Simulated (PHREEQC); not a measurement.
1.6 mol of Pyrite (FeS2) reacts with 1 kg of water holding 0.00041 mol CaCl2 at 25 °C by the database's rate law, with log area 1.9 (m² per mol), exponents 0.67, 0.5 (O2) and -0.11 (H+). Oxygen is held at 0.21 atm. The system is closed to CO2. Only these solids could form: Gypsum, Fe(OH)3(a).

Base run: PHREEQC, ion-association model, phreeqc.dat. Each further column changes one thing. The table gives pH.

```csv
time (s),base,surface area ten times larger
562500,2.10,1.47
1690000,1.78,…
2810000,1.65,1.07
3940000,1.56,…
5620000,1.47,0.87
6750000,1.43,…
7880000,1.39,…
9000000,1.36,0.73
```

Question: What belongs in the gaps?

Answer: 
- 1690000, surface area ten times larger: 1.21
- 3940000, surface area ten times larger: 0.98
- 6750000, surface area ten times larger: 0.82
- 7880000, surface area ten times larger: 0.77

 The ionic strength passes 0.7 mol/kgw, the rough limit of the ion-association models, in part of: surface area ten times larger.
